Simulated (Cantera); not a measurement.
An isothermal, constant-pressure homogeneous reactor starts with C2H4 : O2 : N2 = 0.0051 : 0.013 : 1 (molar parts), equivalence ratio 1.2, at 1273 K and 1.90 bar.

Model: GRI-Mech 3.0 (53 species, 325 reactions), integrated in Cantera. GRI-Mech 3.0 was tuned for natural gas; its chemistry of ethylene as a main component is partial and can be far from experiment.

One state of this run: x C2H4 = <1e-12; x O2 = 1.33e-11; x N2O = 3.64e-9; x H2O2 = <1e-12; x HCN = 1.90e-8; x C2H6 = <1e-12. x: mole fraction; the columns are a selection and need not sum to one.

Question: Which value of t (s) does it belong to?
A) 0.00334
B) 0.000258
C) 2.00
D) 0.0120

Answer: C, 2.00
